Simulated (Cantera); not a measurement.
Input: 1 mol C2F6, held at 2475 °C and 12000 Pa.

Method: chemical equilibrium by Gibbs-energy minimisation in Cantera with the NASA 1993 tables (ideal gas, pure condensed phases). Candidate condensed phases: C; 13 gas species. The feed counts by its element totals alone. The tables' values for C2F4 are old estimates; treat these amounts as uncertain. Gases not in the tables: C2F6 and larger saturated fluorocarbons. Rates play no part.

Base state: F 0.468, CF2 0.458, CF4 0.0362, CF 0.0227, CF3 0.0147, C2F2 8.78e-5, C3 5.69e-5, C 2.29e-5 (mole fractions); condensed: gas only.

Task: What changes in the equilibrium state with this change: C2F6 replaced by CCl4?

Result: 
| species | before | after |
|---|---|---|
| Cl | 0 | 0.996 |
| Cl2 | 0 | 0.00334 |
| C3 | 5.69e-5 | 0.000137 |
| F | 0.468 | 0 |
| CF2 | 0.458 | 0 |
| CF4 | 0.0362 | 0 |
| CF | 0.0227 | 0 |
| CF3 | 0.0147 | 0 |
| C2F2 | 8.78e-5 | 0 |
| C2Cl2 | 0 | 6.86e-5 |
| C(graphite), mol | 0 | 0.997 |
The tables' values for CCl are old estimates; treat these amounts as uncertain.
